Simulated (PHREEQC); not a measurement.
Buffer

Dissolve 0.28 mol NaHCO3 and 0.0042 mol Na2CO3 per kg of water at 25 °C. Closed to the air; pH follows from the charge balance.

All values are PHREEQC results (ion-association model, wateq4f.dat), not measurements.

Problem. Give the saturation index SI = log(IAP/K) of Natron (Na2CO3:10H2O), Nahcolite (NaHCO3), before anything precipitates. Which could form?

Solution. Natron -3.19; Nahcolite -0.90. All of them are undersaturated. (pH 8.03.)
